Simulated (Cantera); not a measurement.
Source: NASA polynomial tables (part measured, part estimated), evaluated in Cantera. Values are per mole of reaction as written; species without (g) are pure solids or liquids, kept so even where they would boil at 1 bar.

Problem. Between 750 and 850 K, where is each reaction favourable under standard conditions?
- H₂O₂(g) + 2 Ba = H₂(g) + 2 BaO

Solution. 
- H₂O₂(g) + 2 Ba = H₂(g) + 2 BaO: ΔG° is -902 kJ at 750 K and -895 kJ at 850 K; it stays negative (K > 1). ΔH° is -951 kJ and ΔS° -65 J/K at 850 K.
